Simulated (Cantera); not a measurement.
Cantera with NASA thermochemical tables; ideal gases at 1 bar, condensed phases pure. Values are per mole of reaction as written; species without (g) are pure solids or liquids, kept so even where they would boil at 1 bar.

2 Cr2N + N2(g) = 4 CrN

```json
[
 {"T (K)": "300", "ΔH° (kJ)": "___", "ΔS° (J/K)": "___", "ΔG° (kJ)": "___", "log10 K": "___"},
 {"T (K)": "1148", "ΔH° (kJ)": "-210.4", "ΔS° (J/K)": "-154.6", "ΔG° (kJ)": "-32.9", "log10 K": "1.50"},
 {"T (K)": "1248", "ΔH° (kJ)": "-211.2", "ΔS° (J/K)": "-155.3", "ΔG° (kJ)": "-17.4", "log10 K": "0.73"},
 {"T (K)": "1348", "ΔH° (kJ)": "-212.4", "ΔS° (J/K)": "-156.2", "ΔG° (kJ)": "-1.8", "log10 K": "0.07"},
 {"T (K)": "1448", "ΔH° (kJ)": "-213.8", "ΔS° (J/K)": "-157.2", "ΔG° (kJ)": "13.8", "log10 K": "-0.50"},
 {"T (K)": "1548", "ΔH° (kJ)": "-215.6", "ΔS° (J/K)": "-158.4", "ΔG° (kJ)": "29.6", "log10 K": "-1.00"},
 {"T (K)": "1648", "ΔH° (kJ)": "-217.7", "ΔS° (J/K)": "-159.7", "ΔG° (kJ)": "45.5", "log10 K": "-1.44"},
 {"T (K)": "1748", "ΔH° (kJ)": "-220.1", "ΔS° (J/K)": "-161.1", "ΔG° (kJ)": "61.5", "log10 K": "-1.84"},
 {"T (K)": "1848", "ΔH° (kJ)": "___", "ΔS° (J/K)": "___", "ΔG° (kJ)": "___", "log10 K": "___"}
]
```

Q: Some entries are withheld; supply them.

A: 
- 300, ΔH° (kJ): -218.0
- 300, ΔS° (J/K): -172.3
- 300, ΔG° (kJ): -166.3
- 300, log10 K: 28.96
- 1848, ΔH° (kJ): -222.7
- 1848, ΔS° (J/K): -162.6
- 1848, ΔG° (kJ): 77.7
- 1848, log10 K: -2.20
